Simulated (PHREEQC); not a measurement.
**Nickel, zinc or cadmium bath: an equilibrium model**

Dissolve 0.023 mol/kgw ZnSO4, 0.79 mol/kgw NaCl and 0.0063 mol/kgw FeSO4 at 55 °C. Closed to the air; pH follows from the charge balance.

Model: ion-association model, phreeqc.dat, run in PHREEQC.

Give the saturation index SI = log(IAP/K) of Melanterite (FeSO4:7H2O), Halite (NaCl), before anything precipitates. Which could form?

Melanterite -3.80; Halite -2.19. All of them are undersaturated. (pH 5.41.)

The ionic strength is past about 0.7 mol/kgw, beyond the range of this activity model, so the values are rough. Away from 25 °C the constants follow the database's enthalpies or fits; those with neither stay at their 25 °C values.

A positive SI says that a solid can form, not how fast.
